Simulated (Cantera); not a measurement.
A Cantera script and what it prints.

```python
import numpy as np
import cantera as ct

gas_names = """
    H HNO HNO2 HNO3 HO2 H2 H2O H2O2 N NH NH2 NH3 NH2OH NO NO2 NO3 N2 N2H2 N2H4 N2O O OH O2 O3 Si SiH
    SiH2 SiH3 SiH4 SiN SiO SiO2 Si2 Si2N Si3
""".split()
cond_names = """
    H2O(s) H2O(L) Si(cr) Si(L) SiO2(Lqz) SiO2(hqz) SiO2(L) Si2N2O(s) Si3N4(a)
""".split()


# ... load() reads the species with a 1 bar reference pressure and builds the phases ...
atoms = {
    'Si3N4': {'Si': 3, 'N': 4},
    'H2O': {'H': 2, 'O': 1},
    'N2': {'N': 2},
}
top_T = {'Si2N2O(s)': 2100, 'Si3N4(a)': 2400}  # K; cautious upper limits of use, not melting points


# ... equilibrate(T, P, feed) seeds the gas with the atoms and calls Mixture.equilibrate('TP', solver="vcs", rtol=1e-11, max_steps=5000) ...
results = []
P = 1.1  # Pa
for T in [1398, 1448, 1498, 1548, 1598, 1648, 1698, 1748, 1798, 1848]:
    for m in [0.96, 1.3, 1.8, 2.5, 3.4, 4.6, 6.3, 8.6, 12, 16, 22]:
        feed = {'Si3N4': 1, 'H2O': m, 'N2': 38}  # mol
        mix = equilibrate(T, P, feed)
        results.append((T, P, feed, dict(zip(mix.species_names, mix.species_moles))))

for T, P, feed, n in results:
    print(f"{T:7g} {feed['H2O']:10.4g}  " + (" + ".join(c for c in cond_names if n.get(c, 0) > 1e-12) or "gas only"))
```

Output:

```
   1398       0.96  Si2N2O(s) + Si3N4(a)
   1398        1.3  Si2N2O(s) + Si3N4(a)
   1398        1.8  Si2N2O(s)
   1398        2.5  Si2N2O(s)
   1398        3.4  SiO2(hqz)
   1398        4.6  SiO2(hqz)
   1398        6.3  SiO2(hqz)
   1398        8.6  SiO2(hqz)
   1398         12  SiO2(hqz)
   1398         16  SiO2(hqz)
   1398         22  SiO2(hqz)
   1448       0.96  Si(cr)
   1448        1.3  Si(cr)
   1448        1.8  Si(cr) + Si2N2O(s)
   1448        2.5  Si2N2O(s)
   1448        3.4  SiO2(hqz)
   1448        4.6  SiO2(hqz)
   1448        6.3  SiO2(hqz)
   1448        8.6  SiO2(hqz)
   1448         12  SiO2(hqz)
   1448         16  SiO2(hqz)
   1448         22  SiO2(hqz)
   1498       0.96  Si(cr)
   1498        1.3  Si(cr)
   1498        1.8  Si(cr)
   1498        2.5  Si(cr)
   1498        3.4  SiO2(hqz)
   1498        4.6  SiO2(hqz)
   1498        6.3  SiO2(hqz)
   1498        8.6  SiO2(hqz)
   1498         12  SiO2(hqz)
   1498         16  SiO2(hqz)
   1498         22  SiO2(hqz)
   1548       0.96  Si(cr)
   1548        1.3  Si(cr)
   1548        1.8  Si(cr)
   1548        2.5  Si(cr)
   1548        3.4  SiO2(hqz)
   1548        4.6  SiO2(hqz)
   1548        6.3  SiO2(hqz)
   1548        8.6  SiO2(hqz)
   1548         12  SiO2(hqz)
   1548         16  SiO2(hqz)
   1548         22  SiO2(hqz)
   1598       0.96  Si(cr)
   1598        1.3  Si(cr)
   1598        1.8  Si(cr)
   1598        2.5  Si(cr)
   1598        3.4  SiO2(hqz)
   1598        4.6  SiO2(hqz)
   1598        6.3  SiO2(hqz)
   1598        8.6  SiO2(hqz)
   1598         12  SiO2(hqz)
   1598         16  SiO2(hqz)
   1598         22  SiO2(hqz)
   1648       0.96  Si(cr)
   1648        1.3  Si(cr)
   1648        1.8  Si(cr)
   1648        2.5  gas only
   1648        3.4  SiO2(hqz)
   1648        4.6  SiO2(hqz)
   1648        6.3  SiO2(hqz)
   1648        8.6  SiO2(hqz)
   1648         12  SiO2(hqz)
   1648         16  SiO2(hqz)
   1648         22  SiO2(hqz)
   1698       0.96  gas only
   1698        1.3  gas only
   1698        1.8  gas only
   1698        2.5  gas only
   1698        3.4  gas only
   1698        4.6  SiO2(L)
   1698        6.3  SiO2(L)
   1698        8.6  SiO2(L)
   1698         12  SiO2(L)
   1698         16  SiO2(L)
   1698         22  SiO2(L)
   1748       0.96  gas only
   1748        1.3  gas only
   1748        1.8  gas only
   1748        2.5  gas only
   1748        3.4  gas only
   1748        4.6  gas only
   1748        6.3  SiO2(L)
   1748        8.6  SiO2(L)
   1748         12  SiO2(L)
   1748         16  SiO2(L)
   1748         22  SiO2(L)
   1798       0.96  gas only
   1798        1.3  gas only
   1798        1.8  gas only
   1798        2.5  gas only
   1798        3.4  gas only
   1798        4.6  gas only
   1798        6.3  gas only
   1798        8.6  gas only
   1798         12  gas only
   1798         16  gas only
   1798         22  SiO2(L)
   1848       0.96  gas only
   1848        1.3  gas only
   1848        1.8  gas only
   1848        2.5  gas only
   1848        3.4  gas only
   1848        4.6  gas only
   1848        6.3  gas only
   1848        8.6  gas only
   1848         12  gas only
   1848         16  gas only
   1848         22  gas only
```

These are equilibrium values from Cantera (NASA tables, ideal gas, pure condensed phases), not measurements of a reactor. Mutual solubility and eutectic melting of coexisting phases are not modelled. The tables hold silica as quartz up to 1696 K and as liquid above; real silica turns to tridymite and cristobalite and melts near 1996 K.
